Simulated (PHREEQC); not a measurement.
PHREEQC input (ion-association model, phreeqc.dat):

```
SOLUTION 1
  temp 25
  pressure 50
  units mmol/kgw
  pH 7 charge
  F 1.5
  N(-3) 0.15
END
```

Output (species under 1e-10 mol/kgw left out):

```
Initial solution 1.

-----------------------------Solution composition------------------------------

	Elements           Molality       Moles

	F                 1.500e-03   1.500e-03
	N(-3)             1.500e-04   1.500e-04

----------------------------Description of solution----------------------------

                                       pH  =   3.203      Charge balance
                                       pe  =   4.000
    Specific Conductance (µS/cm,  25°C)  = 274
                        Density (g/cm³)  =   0.99927
                               Volume (L)  =   1.00077
                        Activity of water  =   1.000
                 Ionic strength (mol/kgw)  =   7.957e-04
                       Mass of water (kg)  =   1.000e+00
                 Total alkalinity (eq/kg)  =  -1.350e-03
                       Temperature (°C)  =  25.00
                           Pressure (atm)  = 50.00
                  Electrical balance (eq)  =  -1.899e-16
 Percent error, 100*(Cat-|An|)/(Cat+|An|)  =  -0.00
                               Iterations  =   7
                                  Total H  = 1.110144e+02
                                  Total O  = 5.550622e+01

----------------------------Distribution of species----------------------------

                                               Log       Log       Log    mole V
   Species          Molality    Activity  Molality  Activity     Gamma  cm³/mol

   H+              6.457e-04   6.263e-04    -3.190    -3.203    -0.013      0.00
   H2O             5.551e+01   1.000e+00     1.744    -0.000     0.000     18.03
F             1.500e-03
   F-              7.936e-04   7.686e-04    -3.100    -3.114    -0.014     -1.18
   HF              7.022e-04   7.023e-04    -3.154    -3.153     0.000     12.60
   HF2-            2.093e-06   2.028e-06    -5.679    -5.693    -0.014     22.07
N(-3)         1.500e-04
   NH4+            1.500e-04   1.452e-04    -3.824    -3.838    -0.014     18.05
   NH3             1.304e-10   1.304e-10    -9.885    -9.885     0.000     24.50

------------------------------Saturation indices-------------------------------

  Phase               SI** log IAP   log K(298 K,  50 atm)

  H2(g)           -14.46    -17.58   -3.13  H2
  H2O(g)           -1.49     -0.00    1.49  H2O
  NH3(g)          -11.66     -9.88    1.77  NH3
  O2(g)           -54.34    -57.26   -2.92  O2

**For a gas, SI = log10(fugacity). Fugacity = pressure * phi / 1 atm.
  For ideal gases, phi = 1.
```

Precipitation was switched off in this run. Under pressure, the constants of complexes without a molar volume in the database are unreliable. Rows of some solids may be left out of the saturation table. The pe isn't typed and stays at its default of 4, so the indices of metals, sulfur and redox gases mean little. Solids without a molar volume get a wrong pressure term in the table.
